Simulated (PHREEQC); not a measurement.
PHREEQC input (ion-association model, phreeqc.dat):

```
SOLUTION 1
  temp 85
  units mol/kgw
  pH 7 charge
  K 0.0011
  S(6) 0.06
  Cu(2) 0.06
END
```

Output:

```
Initial solution 1.

-----------------------------Solution composition------------------------------

	Elements           Molality       Moles

	Cu(2)             6.000e-02   6.000e-02
	K                 1.100e-03   1.100e-03
	S(6)              6.000e-02   6.000e-02

----------------------------Description of solution----------------------------

                                       pH  =   4.268      Charge balance
                                       pe  =   4.000
    Specific Conductance (µS/cm,  85°C)  = 14777
                        Density (g/cm³)  =   0.97777
                               Volume (L)  =   1.03260
                        Activity of water  =   0.998
                 Ionic strength (mol/kgw)  =   1.277e-01
                       Mass of water (kg)  =   1.000e+00
                 Total alkalinity (eq/kg)  =   1.100e-03
                       Temperature (°C)  =  85.00
                  Electrical balance (eq)  =  -6.939e-15
 Percent error, 100*(Cat-|An|)/(Cat+|An|)  =  -0.00
                               Iterations  =   9
                                  Total H  = 1.110143e+02
                                  Total O  = 5.574771e+01

----------------------------Distribution of species----------------------------

                                               Log       Log       Log    mole V
   Species          Molality    Activity  Molality  Activity     Gamma  cm³/mol

   H+              6.773e-05   5.395e-05    -4.169    -4.268    -0.099      0.00
   OH-             8.277e-09   5.927e-09    -8.082    -8.227    -0.145     -4.22
   H2O             5.551e+01   9.984e-01     1.744    -0.001     0.000     18.60
Cu(2)         6.000e-02
   Cu+2            3.085e-02   1.025e-02    -1.511    -1.989    -0.478    -27.36
   CuSO4           2.766e-02   2.848e-02    -1.558    -1.545     0.013     17.11
   Cu2(OH)2+2      7.438e-04   2.246e-04    -3.129    -3.649    -0.520     (0)
   CuOH+           2.614e-06   1.898e-06    -5.583    -5.722    -0.139     (0)
   Cu(OH)2         7.126e-08   7.339e-08    -7.147    -7.134     0.013     (0)
   Cu(OH)3-        1.104e-16   8.184e-17   -15.957   -16.087    -0.130     (0)
   Cu(OH)4-2       1.001e-24   3.022e-25   -24.000   -24.520    -0.520     (0)
H(0)          2.433e-20
   H2              1.217e-20   1.253e-20   -19.915   -19.902     0.013     28.57
K             1.100e-03
   K+              9.522e-04   6.849e-04    -3.021    -3.164    -0.143     10.36
   KSO4-           1.478e-04   1.108e-04    -3.830    -3.955    -0.125     34.27
O(0)          6.769e-37
   O2              3.385e-37   3.486e-37   -36.470   -36.458     0.013     33.36
S(6)          6.000e-02
   SO4-2           3.187e-02   9.635e-03    -1.497    -2.016    -0.520     16.73
   CuSO4           2.766e-02   2.848e-02    -1.558    -1.545     0.013     17.11
   HSO4-           3.227e-04   2.392e-04    -3.491    -3.621    -0.130     41.70
   KSO4-           1.478e-04   1.108e-04    -3.830    -3.955    -0.125     34.27

------------------------------Saturation indices-------------------------------

  Phase               SI** log IAP   log K(358 K,   1 atm)

  H2(g)           -16.78    -19.90   -3.12  H2
  H2O(g)           -0.25     -0.00    0.25  H2O
  O2(g)           -33.35    -36.46   -3.11  O2

**For a gas, SI = log10(fugacity). Fugacity = pressure * phi / 1 atm.
  For ideal gases, phi = 1.
```

No solid was allowed to form. At this temperature some constants are extrapolated from 25 °C, and those without enthalpy data are left unchanged. Rows of some solids may be left out of the saturation table. The pe isn't typed and stays at its default of 4, so the indices of metals, sulfur and redox gases mean little. Solids whose constants lack an enthalpy keep their 25 °C log K in the table.
